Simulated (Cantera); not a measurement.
A perfectly stirred reactor is fed with 0.238 % CH2O, 0.575 % O2, 99.2 % N2, at 7500 Torr; it is held at 1175 K, and followed from long to short residence time.

Detailed kinetics in Cantera: GRI-Mech 3.0 (53 species, 325 reactions).

Question: Predict: x(CH2O) at τ = 0.420 s; x(O2) at τ = 0.420 s; x(HO2) at τ = 0.420 s; x(CO2) at τ = 0.420 s; x(H2O2) at τ = 0.420 s; x(CH2O) at τ = 14.0 ms; x(O2) at τ = 14.0 ms; x(HO2) at τ = 14.0 ms; x(CO2) at τ = 14.0 ms; x(H2O2) at τ = 14.0 ms.

Answer: 
```
Item                       Value
----------------------  --------
x(CH2O) at τ = 0.420 s   8.52e-6
x(O2) at τ = 0.420 s     0.00363
x(HO2) at τ = 0.420 s    2.29e-6
x(CO2) at τ = 0.420 s    0.00188
x(H2O2) at τ = 0.420 s   7.69e-8
x(CH2O) at τ = 14.0 ms   8.52e-5
x(O2) at τ = 14.0 ms     0.00442
x(HO2) at τ = 14.0 ms    9.75e-6
x(CO2) at τ = 14.0 ms   0.000582
x(H2O2) at τ = 14.0 ms   1.46e-6
```
